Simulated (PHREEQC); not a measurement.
Part of a PHREEQC output (ion-association model, wateq4f.dat) (species under 1e-09 mol/kgw left out):

```
Initial solution 1.

-----------------------------Solution composition------------------------------

	Elements           Molality       Moles

	Br                1.720e-03   1.720e-03
	Ca                8.600e-04   8.600e-04
	N(-3)             1.560e-02   1.560e-02
	S(6)              7.800e-03   7.800e-03

----------------------------Description of solution----------------------------

                                       pH  =   5.665      Charge balance
                                       pe  =   4.000
                        Activity of water  =   1.000
                 Ionic strength (mol/kgw)  =   2.348e-02
                       Mass of water (kg)  =   1.000e+00
                 Total alkalinity (eq/kg)  =   7.606e-17
                       Temperature (°C)  =  25.00
                  Electrical balance (eq)  =  -2.290e-16
 Percent error, 100*(Cat-|An|)/(Cat+|An|)  =  -0.00
                               Iterations  =   6
                                  Total H  = 1.110748e+02
                                  Total O  = 5.553742e+01

----------------------------Distribution of species----------------------------

                                               Log       Log       Log    mole V
   Species          Molality    Activity  Molality  Activity     Gamma  cm³/mol

   H+              2.449e-06   2.163e-06    -5.611    -5.665    -0.054      0.00
   OH-             5.390e-09   4.625e-09    -8.268    -8.335    -0.066     (0)
   H2O             5.551e+01   9.996e-01     1.744    -0.000     0.000     18.07
Br            1.720e-03
   Br-             1.720e-03   1.484e-03    -2.764    -2.829    -0.064     (0)
Ca            8.600e-04
   Ca+2            6.011e-04   3.412e-04    -3.221    -3.467    -0.246     (0)
   CaSO4           2.589e-04   2.603e-04    -3.587    -3.584     0.002     (0)
   CaHSO4+         3.825e-09   3.299e-09    -8.417    -8.482    -0.064     (0)
N(-3)         1.560e-02
   NH4+            1.487e-02   1.282e-02    -1.828    -1.892    -0.064     (0)
   NH4SO4-         7.294e-04   6.317e-04    -3.137    -3.199    -0.062     (0)
   NH3             3.378e-06   3.378e-06    -5.471    -5.471     0.000     (0)
S(6)          7.800e-03
   SO4-2           6.811e-03   3.824e-03    -2.167    -2.418    -0.251     (0)
   NH4SO4-         7.294e-04   6.317e-04    -3.137    -3.199    -0.062     (0)
   CaSO4           2.589e-04   2.603e-04    -3.587    -3.584     0.002     (0)
   HSO4-           9.313e-07   8.042e-07    -6.031    -6.095    -0.064     (0)
   CaHSO4+         3.825e-09   3.299e-09    -8.417    -8.482    -0.064     (0)

------------------------------Saturation indices-------------------------------

  Phase               SI** log IAP   log K(298 K,   1 atm)

  Gypsum           -1.30     -5.88   -4.58  CaSO4:2H2O
  H2(g)           -19.33    -22.48   -3.15  H2
  H2O(g)           -1.51     -0.00    1.51  H2O
  NH3(g)           -7.24     -5.47    1.77  NH3
  O2(g)           -44.53    -47.42   -2.89  O2
  Portlandite     -14.94      7.86   22.80  Ca(OH)2

**For a gas, SI = log10(fugacity). Fugacity = pressure * phi / 1 atm.
  For ideal gases, phi = 1.
```

Q: What share of the N does its main species hold, and what mean charge does dissolved N carry?

A: NH4+ holds 95 % of the N; over all its species the charge per N is 0.91.

No solid was allowed to form. Rows of some solids may be left out of the saturation table. The pe isn't typed and stays at its default of 4, so the indices of metals, sulfur and redox gases mean little.
